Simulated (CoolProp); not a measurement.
A single-stage vapour-compression cycle with isopentane: evaporating at 308.15 K (dew point), condensing at 362.15 K (bubble point), superheat 5 K, subcooling 5 K, compressor efficiency 0.75, no pressure losses. Each further row changes one setting.

Model: reference Helmholtz-energy equation of state, Lemmon 2006, in CoolProp. It is a short technical equation, of lower accuracy than the large ones.

| case | cooling COP | pressure ratio | discharge temperature (K) | refrigerating effect (kJ/kg) | volumetric capacity (kJ/m³) |
|---|---|---|---|---|---|
| as stated | … | 4.38 | 362.2 | 225 | 847 |
| evaporating temperature 313.15 K | … | … | 362.2 | 233 | 1020 |
| condensing temperature 357.15 K | 3.82 | 3.90 | 357.2 | 238 | 896 |
| subcooling 10 K | … | 4.38 | 362.2 | 238 | 896 |
| superheat 15 K | 3.44 | 4.38 | 368.3 | 243 | 881 |
| compressor efficiency 0.65 | 2.89 | 4.38 | 363.2 | 225 | 847 |

Task: What belongs in the gaps?

Result: 
- as stated, cooling COP: 3.34
- evaporating temperature 313.15 K, cooling COP: 3.85
- evaporating temperature 313.15 K, pressure ratio: 3.73
- subcooling 10 K, cooling COP: 3.53

The compression ends wet for: as stated; evaporating temperature 313.15 K; condensing temperature 357.15 K; subcooling 10 K.
